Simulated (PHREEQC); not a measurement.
Part of a PHREEQC output (ion-association model, wateq4f.dat) (species under 1e-09 mol/kgw left out):

```
Initial solution 1.

-----------------------------Solution composition------------------------------

	Elements           Molality       Moles

	Fe(2)             6.800e-02   6.800e-02
	Na                9.900e-05   9.900e-05
	P                 9.900e-05   9.900e-05
	S(6)              6.800e-02   6.800e-02

----------------------------Description of solution----------------------------

                                       pH  =   5.470      Charge balance
                                       pe  =   4.000
                        Activity of water  =   0.998
                 Ionic strength (mol/kgw)  =   1.552e-01
                       Mass of water (kg)  =   1.000e+00
                 Total alkalinity (eq/kg)  =  -2.700e-17
                       Temperature (°C)  =  25.00
                  Electrical balance (eq)  =   1.388e-15
 Percent error, 100*(Cat-|An|)/(Cat+|An|)  =   0.00
                               Iterations  =  10
                                  Total H  = 1.110126e+02
                                  Total O  = 5.577861e+01

----------------------------Distribution of species----------------------------

                                               Log       Log       Log    mole V
   Species          Molality    Activity  Molality  Activity     Gamma  cm³/mol

   H+              4.199e-06   3.391e-06    -5.377    -5.470    -0.093      0.00
   OH-             4.052e-09   2.947e-09    -8.392    -8.531    -0.138     (0)
   H2O             5.551e+01   9.982e-01     1.744    -0.001     0.000     18.07
Fe(2)         6.800e-02
   Fe+2            3.874e-02   1.367e-02    -1.412    -1.864    -0.452     (0)
   FeSO4           2.917e-02   3.024e-02    -1.535    -1.519     0.016     (0)
   FeH2PO4+        7.862e-05   5.988e-05    -4.104    -4.223    -0.118     (0)
   FeHPO4          8.404e-06   8.710e-06    -5.076    -5.060     0.016     (0)
   FeOH+           1.685e-06   1.272e-06    -5.773    -5.895    -0.122     (0)
   FeHSO4+         8.891e-07   6.739e-07    -6.051    -6.171    -0.120     (0)
Na            9.900e-05
   Na+             9.322e-05   7.059e-05    -4.030    -4.151    -0.121     (0)
   NaSO4-          5.779e-06   4.401e-06    -5.238    -5.356    -0.118     (0)
P             9.900e-05
   FeH2PO4+        7.862e-05   5.988e-05    -4.104    -4.223    -0.118     (0)
   H2PO4-          1.148e-05   8.741e-06    -4.940    -5.058    -0.118     (0)
   FeHPO4          8.404e-06   8.710e-06    -5.076    -5.060     0.016     (0)
   HPO4-2          4.923e-07   1.601e-07    -6.308    -6.796    -0.488     (0)
   H3PO4           4.210e-09   4.364e-09    -8.376    -8.360     0.016     (0)
S(6)          6.800e-02
   SO4-2           3.881e-02   1.244e-02    -1.411    -1.905    -0.494     (0)
   FeSO4           2.917e-02   3.024e-02    -1.535    -1.519     0.016     (0)
   NaSO4-          5.779e-06   4.401e-06    -5.238    -5.356    -0.118     (0)
   HSO4-           5.493e-06   4.101e-06    -5.260    -5.387    -0.127     (0)
   FeHSO4+         8.891e-07   6.739e-07    -6.051    -6.171    -0.120     (0)

------------------------------Saturation indices-------------------------------

  Phase               SI** log IAP   log K(298 K,   1 atm)

  H2(g)           -18.94    -22.09   -3.15  H2
  H2O(g)           -1.51     -0.00    1.51  H2O
  Melanterite      -1.57     -3.78   -2.21  FeSO4:7H2O
  Mirabilite       -9.10    -10.22   -1.11  Na2SO4:10H2O
  O2(g)           -45.31    -48.20   -2.89  O2
  Thenardite      -10.03    -10.21   -0.18  Na2SO4
  Vivianite         3.06    -32.94  -36.00  Fe3(PO4)2:8H2O

**For a gas, SI = log10(fugacity). Fugacity = pressure * phi / 1 atm.
  For ideal gases, phi = 1.
```

Question: What share of the P does its main species hold, and what mean charge does dissolved P carry?

Answer: FeH2PO4+ holds 79 % of the P; over all its species the charge per P is 0.67.

No solid was allowed to form. The solution is supersaturated, for example in Vivianite, so a real one may precipitate; this is no full list. Species that the database lacks are ignored. H3PO4, which wateq4f.dat lacks, is added to it with the constant of phreeqc.dat. Rows of some solids may be left out of the saturation table. The pe isn't typed and stays at its default of 4, so the indices of metals, sulfur and redox gases mean little.
